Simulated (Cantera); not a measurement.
# Equilibrium for silicon oxide and oxynitride deposition: SiCl4 + H2O + H2

Feed: 1 mol SiCl4, 0.88 mol H2O, 4.4 mol H2.

Cantera equilibrium calculation (NASA polynomials, part measured and part estimated; ideal gas, pure solids and liquids). Candidate condensed phases: H2O, Si, SiO2; 30 gas species. The tables' values for SiCl3 are old estimates. The tables hold silica as quartz up to 1696 K and as liquid above; real silica turns to tridymite and cristobalite and melts near 1996 K. Gases not in the tables: Si(OH)4. Equilibrium is a limit: real reactors are often held back by kinetics, nucleation or transport.

Stable condensed phases:

```
T in K \ P in Pa
              5     13     36     98    260    710   1900   5100  14000  37000 100000
   1648       A      A      A      A      A      B      B      B      B      B      B
   1548       A      A      A      A      B      B      B      B      B      B      B
   1448       A      A      B      B      B      B      B      B      B      B      B
   1348       B      B      B      B      B      B      B      B      B      B      B
   1248       B      B      B      B      B      B      B      B      B      B      B
   1148       B      B      B      B      B      B      B      B      B      B      B
   1048       B      B      B      B      B      B      B      B      B      B      B
    948       B      B      B      B      B      B      B      B      B      B      B
    848       B      B      B      B      B      B      B      B      B      B      B
```

A: gas only; B: SiO2.
